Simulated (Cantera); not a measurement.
A closed system holds: 1 mol C₂H₆, 0.24 mol O₂, 22 mol N₂, 1.6 mol H₂, at 1 atm.

These are equilibrium values from Cantera (NASA tables, ideal gas, pure condensed phases), not measurements of a reactor. Candidate condensed phases: C, C₆H₆, C₇H₈, C₈H₁₈, H₂O; 136 gas species. Equilibrium is a limit: real reactors are often held back by kinetics, nucleation or transport. All values below are at 1375 K.

Base state: N₂ 0.812, H₂ 0.170, CO 0.0177, HCN 0.000150, CH₄ 0.000145, H₂O 1.40e-5 (mole fractions); condensed: C(graphite).

### Question
What changes in the equilibrium state with this change: C₂H₆ replaced by acetone?

### Answer
| species | before | after |
|---|---|---|
| N₂ | 0.812 | 0.784 |
| H₂ | 0.170 | 0.163 |
| CO | 0.0177 | 0.0527 |
| H₂O | 1.40e-5 | 4.01e-5 |
| CH₄ | 0.000145 | 0.000135 |
| HCN | 0.000150 | 0.000144 |
| C(graphite), mol | 1.51 | 1.51 |
The feed counts by its element totals alone.

### Question
What changes in the equilibrium state with this change: O₂ from 0.24 to 0.049 mol?

### Answer
```csv
species,before,after
N₂,0.812,0.824
H₂,0.170,0.172
CO,0.0177,0.00367
H₂O,1.40e-5,2.94e-6
CH₄,0.000145,0.000149
"C(graphite), mol",1.51,1.89
```
